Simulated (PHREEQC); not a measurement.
PHREEQC input (ion-association model, phreeqc.dat):

```
SOLUTION 1
  temp 80
  units mmol/kgw
  pH 7 charge
END
USE solution 1
INCREMENTAL_REACTIONS true
KINETICS 1
  Quartz
    -formula SiO2
    -m0 0.02
    -parms 59 1
  -steps 3.125e+07 3.125e+07 3.125e+07 3.125e+07 3.12e+07 3.13e+07 3.13e+07 3.12e+07 3.12e+07 3.13e+07 3.13e+07 3.12e+07 3.12e+07 3.13e+07 3.13e+07 3.12e+07
  -cvode true
EQUILIBRIUM_PHASES 1
  CO2(g) -1.5 10
  O2(g) -0.68 10
SELECTED_OUTPUT 1
  -reset false
  -pH true
  -pe true
  -ionic_strength true
  -water true
  -kinetic_reactants Quartz
  -totals C Si C(-4) C(4)
  -molalities H+ H4SiO4 CO3-2 OH- O2 HCO3- CO2 (CO2)2 H3SiO4- H2SiO4-2
  -saturation_indices Quartz SiO2(a)
PRINT
  -reset false
END
```

Selected output (columns that matter, 13 of 16 rows; time (s) added in front):

```
time (s)	pH	mu	C	Si	m_H+	m_H4SiO4	m_OH-	m_HCO3-	si_Quartz	si_SiO2(a)	k_Quartz	dk_Quartz
3.125e+07	4.868	1.3616e-05	0.00041293	0.00017389	1.3616e-05	0.00017389	1.9114e-08	1.359e-05	-0.4631	-1.4298	0.019826	-0.00017389
6.25e+07	4.868	1.3619e-05	0.00041293	0.00028748	1.3619e-05	0.00028747	1.9111e-08	1.3587e-05	-0.2447	-1.2114	0.019713	-0.00011359
9.375e+07	4.8679	1.362e-05	0.00041293	0.00036192	1.362e-05	0.0003619	1.9109e-08	1.3585e-05	-0.1448	-1.1115	0.019638	-7.443e-05
1.562e+08	4.8678	1.3622e-05	0.00041293	0.00044295	1.3622e-05	0.00044293	1.9106e-08	1.3584e-05	-0.057	-1.0237	0.019557	-3.2142e-05
1.875e+08	4.8678	1.3623e-05	0.00041293	0.00046417	1.3623e-05	0.00046415	1.9106e-08	1.3583e-05	-0.0367	-1.0034	0.019536	-2.1215e-05
2.188e+08	4.8678	1.3623e-05	0.00041293	0.00047815	1.3623e-05	0.00047812	1.9105e-08	1.3583e-05	-0.0238	-0.9905	0.019522	-1.3975e-05
2.812e+08	4.8678	1.3623e-05	0.00041293	0.00049335	1.3623e-05	0.00049333	1.9105e-08	1.3583e-05	-0.0102	-0.9769	0.019507	-6.0412e-06
3.125e+08	4.8678	1.3623e-05	0.00041292	0.00049736	1.3623e-05	0.00049734	1.9105e-08	1.3582e-05	-0.0067	-0.9734	0.019503	-4.0033e-06
3.438e+08	4.8678	1.3623e-05	0.00041292	0.00049999	1.3623e-05	0.00049997	1.9105e-08	1.3582e-05	-0.0044	-0.9711	0.0195	-2.6337e-06
3.75e+08	4.8678	1.3623e-05	0.00041292	0.00050172	1.3623e-05	0.0005017	1.9104e-08	1.3582e-05	-0.0029	-0.9696	0.019498	-1.7252e-06
4.062e+08	4.8678	1.3623e-05	0.00041292	0.00050286	1.3623e-05	0.00050283	1.9104e-08	1.3582e-05	-0.0019	-0.9686	0.019497	-1.1386e-06
4.688e+08	4.8678	1.3623e-05	0.00041292	0.00050411	1.3623e-05	0.00050408	1.9104e-08	1.3582e-05	-0.0008	-0.9675	0.019496	-4.9684e-07
5e+08	4.8678	1.3623e-05	0.00041292	0.00050443	1.3623e-05	0.00050441	1.9104e-08	1.3582e-05	-0.0006	-0.9673	0.019496	-3.2692e-07
```

Constants without temperature data keep their 25 °C values here.
